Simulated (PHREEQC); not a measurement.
2 g of hydrous ferric oxide (600 m²/g; 0.2 weak and 0.005 strong sites per Fe, Dzombak-Morel constants, diffuse double layer) in 1 kg of water with 0.001 mol/kgw of an inert sodium salt and 0.0009 mol/kgw NaAsO2, at 25 °C; the pH is set by adding NaOH or the inert anion's acid. The system is closed to oxygen. The system is closed to CO2. No solid was allowed to form.

All values are PHREEQC results (ion-association model, wateq4f.dat), not measurements.

| pH | As sorbed (%) | surface charge σ (C/m²) | surface potential ψ (mV) |
|---|---|---|---|
| 3 | 99.4 | 0.248 | 213 |
| 3.5 | 99.7 | 0.195 | 207 |
| 4.5 | 99.8 | 0.098 | 180 |
| 5 | 99.8 | 0.064 | 161 |
| 5.5 | 99.9 | 0.041 | 139 |
| 6.5 | 99.9 | 0.015 | 90 |
| 7 | 99.9 | 0.008 | 63 |
| 7.5 | 99.9 | 0.004 | 35 |
| 8.5 | 99.8 | -0.002 | -22 |
| 9 | 99.8 | -0.006 | -50 |
| 9.5 | 99.5 | -0.011 | -78 |
| 10.5 | 96.6 | -0.030 | -130 |
| 11 | 90.0 | -0.056 | -151 |

Complexes and solids missing from the database can't appear. The oxide is taken as insoluble; below pH 4 it would dissolve.
